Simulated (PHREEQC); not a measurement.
Part of a PHREEQC output (ion-association model, wateq4f.dat) (species under 1e-09 mol/kgw left out):

```
Initial solution 1.

-----------------------------Solution composition------------------------------

	Elements           Molality       Moles

	Al                9.940e-03   9.940e-03
	B                 4.020e-05   4.020e-05
	Ca                3.480e-03   3.480e-03
	Cl                4.747e-02   4.747e-02  Charge balance
	F                 3.000e-04   3.000e-04
	K                 1.950e-04   1.950e-04
	Mg                6.750e-03   6.750e-03
	Na                7.880e-02   7.880e-02
	S(6)              4.350e-02   4.350e-02
	Zn                1.240e-03   1.240e-03

----------------------------Description of solution----------------------------

                                       pH  =   2.880
                                       pe  =  12.700
                        Activity of water  =   0.997
                 Ionic strength (mol/kgw)  =   1.378e-01
                       Mass of water (kg)  =   1.000e+00
                 Total alkalinity (eq/kg)  =  -3.013e-03
                       Temperature (°C)  =  25.00
                  Electrical balance (eq)  =   6.244e-13
 Percent error, 100*(Cat-|An|)/(Cat+|An|)  =   0.00
                               Iterations  =  13
                                  Total H  = 1.110156e+02
                                  Total O  = 5.568034e+01

----------------------------Distribution of species----------------------------

                                               Log       Log       Log    mole V
   Species          Molality    Activity  Molality  Activity     Gamma  cm³/mol

   H+              1.623e-03   1.318e-03    -2.790    -2.880    -0.090      0.00
   H2O             5.551e+01   9.970e-01     1.744    -0.001     0.000     18.07
Al            9.940e-03
   AlSO4+          6.658e-03   5.024e-03    -2.177    -2.299    -0.122     (0)
   Al(SO4)2-       1.711e-03   1.291e-03    -2.767    -2.889    -0.122     (0)
   Al+3            1.269e-03   1.955e-04    -2.896    -3.709    -0.812     (0)
   AlF+2           2.928e-04   1.023e-04    -3.533    -3.990    -0.457     (0)
   AlOH+2          4.204e-06   1.469e-06    -5.376    -5.833    -0.457     (0)
   AlF2+           3.491e-06   2.684e-06    -5.457    -5.571    -0.114     (0)
   AlHSO4+2        1.725e-06   5.873e-07    -5.763    -6.231    -0.468     (0)
   Al(OH)2+        1.132e-08   8.707e-09    -7.946    -8.060    -0.114     (0)
   AlF3            1.713e-09   1.768e-09    -8.766    -8.752     0.014     (0)
B             4.020e-05
   H3BO3           4.020e-05   4.150e-05    -4.396    -4.382     0.014     (0)
Ca            3.480e-03
   Ca+2            2.222e-03   7.926e-04    -2.653    -3.101    -0.448     (0)
   CaSO4           1.245e-03   1.285e-03    -2.905    -2.891     0.014     (0)
   CaHSO4+         1.299e-05   9.924e-06    -4.886    -5.003    -0.117     (0)
Cl            4.747e-02
   Cl-             4.744e-02   3.511e-02    -1.324    -1.455    -0.131     (0)
   ZnCl+           3.091e-05   2.306e-05    -4.510    -4.637    -0.127     (0)
   ZnCl2           8.213e-07   8.478e-07    -6.085    -6.072     0.014     (0)
   ZnCl3-          4.477e-08   3.340e-08    -7.349    -7.476    -0.127     (0)
   ZnCl4-2         1.737e-09   5.878e-10    -8.760    -9.231    -0.470     (0)
F             3.000e-04
   AlF+2           2.928e-04   1.023e-04    -3.533    -3.990    -0.457     (0)
   AlF2+           3.491e-06   2.684e-06    -5.457    -5.571    -0.114     (0)
   HF              1.002e-07   1.035e-07    -6.999    -6.985     0.014     (0)
   F-              7.104e-08   5.234e-08    -7.149    -7.281    -0.133     (0)
   MgF+            6.857e-09   5.174e-09    -8.164    -8.286    -0.122     (0)
   AlF3            1.713e-09   1.768e-09    -8.766    -8.752     0.014     (0)
   NaF             1.688e-09   1.742e-09    -8.773    -8.759     0.014     (0)
K             1.950e-04
   K+              1.848e-04   1.368e-04    -3.733    -3.864    -0.131     (0)
   KSO4-           1.016e-05   7.812e-06    -4.993    -5.107    -0.114     (0)
Mg            6.750e-03
   Mg+2            3.988e-03   1.496e-03    -2.399    -2.825    -0.426     (0)
   MgSO4           2.762e-03   2.851e-03    -2.559    -2.545     0.014     (0)
   MgF+            6.857e-09   5.174e-09    -8.164    -8.286    -0.122     (0)
Na            7.880e-02
   Na+             7.574e-02   5.786e-02    -1.121    -1.238    -0.117     (0)
   NaSO4-          3.065e-03   2.356e-03    -2.514    -2.628    -0.114     (0)
   NaF             1.688e-09   1.742e-09    -8.773    -8.759     0.014     (0)
S(6)          4.350e-02
   SO4-2           2.431e-02   8.126e-03    -1.614    -2.090    -0.476     (0)
   AlSO4+          6.658e-03   5.024e-03    -2.177    -2.299    -0.122     (0)
   NaSO4-          3.065e-03   2.356e-03    -2.514    -2.628    -0.114     (0)
   MgSO4           2.762e-03   2.851e-03    -2.559    -2.545     0.014     (0)
   Al(SO4)2-       1.711e-03   1.291e-03    -2.767    -2.889    -0.122     (0)
   HSO4-           1.380e-03   1.041e-03    -2.860    -2.982    -0.122     (0)
   CaSO4           1.245e-03   1.285e-03    -2.905    -2.891     0.014     (0)
   ZnSO4           4.502e-04   4.647e-04    -3.347    -3.333     0.014     (0)
   Zn(SO4)2-2      9.017e-05   3.070e-05    -4.045    -4.513    -0.468     (0)
   CaHSO4+         1.299e-05   9.924e-06    -4.886    -5.003    -0.117     (0)
   KSO4-           1.016e-05   7.812e-06    -4.993    -5.107    -0.114     (0)
   AlHSO4+2        1.725e-06   5.873e-07    -5.763    -6.231    -0.468     (0)
Zn            1.240e-03
   Zn+2            6.678e-04   2.440e-04    -3.175    -3.613    -0.437     (0)
   ZnSO4           4.502e-04   4.647e-04    -3.347    -3.333     0.014     (0)
   Zn(SO4)2-2      9.017e-05   3.070e-05    -4.045    -4.513    -0.468     (0)
   ZnCl+           3.091e-05   2.306e-05    -4.510    -4.637    -0.127     (0)
   ZnCl2           8.213e-07   8.478e-07    -6.085    -6.072     0.014     (0)
   ZnCl3-          4.477e-08   3.340e-08    -7.349    -7.476    -0.127     (0)
   ZnCl4-2         1.737e-09   5.878e-10    -8.760    -9.231    -0.470     (0)

------------------------------Saturation indices-------------------------------

  Phase               SI** log IAP   log K(298 K,   1 atm)

  Al(OH)3(a)       -5.87      4.93   10.80  Al(OH)3
  AlumK            -6.60    -11.77   -5.17  KAl(SO4)2:12H2O
  Alunite          -0.50     -1.90   -1.40  KAl3(SO4)2(OH)6
  Basaluminite    -10.84     11.86   22.70  Al4(OH)10SO4
  Bianchite        -3.95     -5.71   -1.76  ZnSO4:6H2O
  Boehmite         -3.66      4.93    8.58  AlOOH
  Brucite         -13.91      2.93   16.84  Mg(OH)2
  Diaspore         -1.95      4.93    6.88  AlOOH
  Epsomite         -2.78     -4.92   -2.14  MgSO4:7H2O
  Fluorite         -7.06    -17.66  -10.60  CaF2
  Gibbsite         -3.18      4.93    8.11  Al(OH)3
  Goslarite        -3.75     -5.71   -1.96  ZnSO4:7H2O
  Gypsum           -0.61     -5.19   -4.58  CaSO4:2H2O
  H2(g)           -31.16    -34.31   -3.15  H2
  H2O(g)           -1.51     -0.00    1.51  H2O
  Halite           -4.27     -2.69    1.58  NaCl
  Jurbanite         0.31     -2.92   -3.23  AlOHSO4
  Mirabilite       -3.46     -4.58   -1.11  Na2SO4:10H2O
  O2(g)           -20.87    -23.76   -2.89  O2
  Portlandite     -20.14      2.66   22.80  Ca(OH)2
  Thenardite       -4.39     -4.57   -0.18  Na2SO4
  Zincite(c)       -8.99      2.15   11.14  ZnO
  Zincosite        -8.71     -5.70    3.01  ZnSO4
  Zn(OH)2-a       -10.31      2.14   12.45  Zn(OH)2
  Zn(OH)2-b        -9.61      2.14   11.75  Zn(OH)2
  Zn(OH)2-c       -10.06      2.14   12.20  Zn(OH)2
  Zn(OH)2-e        -9.36      2.14   11.50  Zn(OH)2
  Zn(OH)2-g        -9.57      2.14   11.71  Zn(OH)2
  Zn2(OH)2SO4     -11.06     -3.56    7.50  Zn2(OH)2SO4
  Zn2(OH)3Cl      -15.24     -0.04   15.20  Zn2(OH)3Cl
  Zn3O(SO4)2      -28.28     -9.26   19.02  ZnO:2ZnSO4
  Zn4(OH)6SO4     -27.67      0.73   28.40  Zn4(OH)6SO4
  Zn5(OH)8Cl2     -36.44      2.06   38.50  Zn5(OH)8Cl2
  ZnCl2           -13.55     -6.52    7.03  ZnCl2
  ZnF2            -16.66    -18.18   -1.52  ZnF2
  ZnMetal         -54.77    -29.01   25.76  Zn
  ZnO(a)           -9.16      2.15   11.31  ZnO
  ZnSO4:H2O        -5.13     -5.70   -0.57  ZnSO4:H2O

**For a gas, SI = log10(fugacity). Fugacity = pressure * phi / 1 atm.
  For ideal gases, phi = 1.
```

Task: What share of the S does its main species hold, and what mean charge does dissolved S carry?

Result: SO4-2 holds 56 % of the S; over all its species the charge per S is -1.11.

This is a speciation only: nothing precipitates in the calculation. Real BF4- forms and hydrolyses slowly; the run takes it at equilibrium. Fluoro complexes past AlF4- and FeF3 are missing from the database. Rows of some solids may be left out of the saturation table.
